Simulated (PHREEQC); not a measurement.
Predominance of Ca at 25 °C: total Ca 4e-05 mol/kgw, in an inert sodium salt; pH is set by adding NaOH or an inert acid, and the ionic strength runs from 0.010 to 0.33 mol/kgw over the map. No CO2 enters from the air. The second axis is log10 of total P in mol/kgw; Ca is present as Ca, under 0.21 atm of O2. Only these solids could form: Portlandite, Hydroxyapatite.  Each point names the form that holds most of the Ca.

Equilibrium calculation in PHREEQC: ion-association model, wateq4f.dat.

```
log total P | pH from 1 to 9 in steps of 0.5
  -1.2 | 1 1 1 1 1 1 1 1 1 1 1 1 3 3 2 2 2
  -1.7 | 1 1 1 1 1 1 1 1 1 1 1 1 1 3 2 2 2
  -2.2 | 1 1 1 1 1 1 1 1 1 1 1 1 1 1 2 2 2
  -2.7 | 1 1 1 1 1 1 1 1 1 1 1 1 1 1 2 2 2
  -3.2 | 1 1 1 1 1 1 1 1 1 1 1 1 1 1 2 2 2
  -3.7 | 1 1 1 1 1 1 1 1 1 1 1 1 1 1 1 2 2
  -4.2 | 1 1 1 1 1 1 1 1 1 1 1 1 1 1 1 1 2
  -4.7 | 1 1 1 1 1 1 1 1 1 1 1 1 1 1 1 1 1
  -5.2 | 1 1 1 1 1 1 1 1 1 1 1 1 1 1 1 1 1
  -5.7 | 1 1 1 1 1 1 1 1 1 1 1 1 1 1 1 1 1
  -6.2 | 1 1 1 1 1 1 1 1 1 1 1 1 1 1 1 1 1
  -6.7 | 1 1 1 1 1 1 1 1 1 1 1 1 1 1 1 1 1
  -7.2 | 1 1 1 1 1 1 1 1 1 1 1 1 1 1 1 1 1
```

Key: 1 = Ca+2, 2 = Hydroxyapatite (solid), 3 = CaHPO4 (aq).

Phases and species missing from the database can't appear, and slow reactions may keep a real system off this map. H3PO4, which wateq4f.dat lacks, is added to it with the constant of phreeqc.dat.
